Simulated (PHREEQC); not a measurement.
Part of a PHREEQC output (ion-association model, wateq4f.dat) (species under 1e-09 mol/kgw left out):

```
Initial solution 1.

-----------------------------Solution composition------------------------------

	Elements           Molality       Moles

	Ag                3.400e-02   3.400e-02
	C(4)              3.389e-02   3.389e-02  Equilibrium with CO2(g)
	S(6)              1.700e-02   1.700e-02

----------------------------Description of solution----------------------------

                                       pH  =   4.011      Charge balance
                                       pe  =   4.000
                        Activity of water  =   0.999
                 Ionic strength (mol/kgw)  =   4.357e-02
                       Mass of water (kg)  =   1.000e+00
                 Total alkalinity (eq/kg)  =  -2.184e-18
                       Total CO2 (mol/kg)  =   3.389e-02
                       Temperature (°C)  =  25.00
                  Electrical balance (eq)  =  -1.145e-16
 Percent error, 100*(Cat-|An|)/(Cat+|An|)  =  -0.00
                               Iterations  =   5
                                  Total H  = 1.110128e+02
                                  Total O  = 5.564219e+01

----------------------------Distribution of species----------------------------

                                               Log       Log       Log    mole V
   Species          Molality    Activity  Molality  Activity     Gamma  cm³/mol

   H+              1.133e-04   9.741e-05    -3.946    -4.011    -0.066      0.00
   H2O             5.551e+01   9.986e-01     1.744    -0.001     0.000     18.07
Ag            3.400e-02
   Ag+             3.026e-02   2.509e-02    -1.519    -1.600    -0.081     (0)
   AgSO4-          3.736e-03   3.097e-03    -2.428    -2.509    -0.081     (0)
C(4)          3.389e-02
   CO2             3.371e-02   3.405e-02    -1.472    -1.468     0.004     (0)
   HCO3-           1.857e-04   1.552e-04    -3.731    -3.809    -0.078     (0)
S(6)          1.700e-02
   SO4-2           1.319e-02   6.331e-03    -1.880    -2.199    -0.319     (0)
   AgSO4-          3.736e-03   3.097e-03    -2.428    -2.509    -0.081     (0)
   HSO4-           7.230e-05   5.995e-05    -4.141    -4.222    -0.081     (0)

------------------------------Saturation indices-------------------------------

  Phase               SI** log IAP   log K(298 K,   1 atm)

  Ag2CO3           -2.26    -13.33  -11.07  Ag2CO3
  Ag2O             -7.76      4.82   12.58  Ag2O
  AgMetal           7.91     -5.60  -13.51  Ag
  CO2(g)            0.00     -1.47   -1.47  CO2
  H2(g)           -16.02    -19.17   -3.15  H2
  H2O(g)           -1.51     -0.00    1.51  H2O
  O2(g)           -51.14    -54.04   -2.89  O2

**For a gas, SI = log10(fugacity). Fugacity = pressure * phi / 1 atm.
  For ideal gases, phi = 1.
```

Question: What share of the Ag does its main species hold, and what mean charge does dissolved Ag carry?

Answer: Ag+ holds 89 % of the Ag; over all its species the charge per Ag is 0.78.

No solid was allowed to form. Rows of some solids may be left out of the saturation table. The pe isn't typed and stays at its default of 4, so the indices of metals, sulfur and redox gases mean little.
